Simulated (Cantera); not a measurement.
Charge: 1 mol Ti, a varied amount of CO₂, 2.6 mol N₂, 5.4 mol NH₃, held at 825 Torr.

Equilibrium computed with Cantera from the NASA thermochemical tables; the gas is ideal and each condensed phase is pure. Candidate condensed phases: C, C₆H₆, C₇H₈, C₈H₁₈, H₂O, Ti, TiC, TiN, TiO, TiO₂, Ti₂O₃, Ti₃O₅, Ti₄O₇; 139 gas species. Mutual solubility and eutectic melting of coexisting phases are not modelled. TiN: taken at fixed stoichiometry. Condensed phases not in the tables: Magnéli phases beyond Ti₄O₇. Equilibrium is a limit: real reactors are often held back by kinetics, nucleation or transport.

Stable condensed phases, one row left out:

```
T in K \ n(CO₂) in mol
         0.12 0.17 0.26 0.37 0.55  0.8  1.2  1.7  2.5  3.7  5.4  7.9   12
   1998     A    A    A    A    A    A    A    B    C    C    D    D    D
   1923     A    A    A    A    A    A    A    B    C    D    D    D    D
   1848     E    E    E    E    E    E    E    B    C    D    D    D    D
   1773     E    E    E    E    E    E    E    B    F    D    D    D    D
   1698     E    E    E    E    E    E    E    B    D    D    D    D    D
   1623     E    E    E    E    E    E    E    B    D    D    D    D    D
   1548     E    E    E    E    E    E    E    B    D    D    D    D    D
   1473     E    E    E    E    E    E    E    G    D    D    D    D    D
   1398     E    E    E    E    E    E    E    G    D    D    D    D    D
   1323     H    H    H    H    H    H    H    H    D    D    D    D    D
   1173     H    H    H    I    I    I    J    J    D    D    D    D    D
   1098     K    K    L    L    L    L    J    J    D    D    D    D    D
   1023     K    K    K    L    L    L    J    J    D    D    D    D    D
```

A: TiN + Ti₂O₃; B: Ti₃O₅; C: Ti₄O₇; D: TiO₂; E: TiN + Ti₃O₅; F: TiO₂ + Ti₄O₇; G: Ti₃O₅ + Ti₄O₇; H: TiN + Ti₄O₇; I: C + TiN + Ti₄O₇; J: C + TiO₂; K: TiN + TiO₂; L: C + TiN + TiO₂.

Give the row for 1248 K.

0.12: TiN + Ti₄O₇; 0.17: TiN + Ti₄O₇; 0.26: TiN + Ti₄O₇; 0.37: TiN + Ti₄O₇; 0.55: TiN + Ti₄O₇; 0.8: C + TiN + Ti₄O₇; 1.2: C + TiN + Ti₄O₇; 1.7: C + TiO₂ + Ti₄O₇; 2.5: TiO₂; 3.7: TiO₂; 5.4: TiO₂; 7.9: TiO₂; 12: TiO₂.
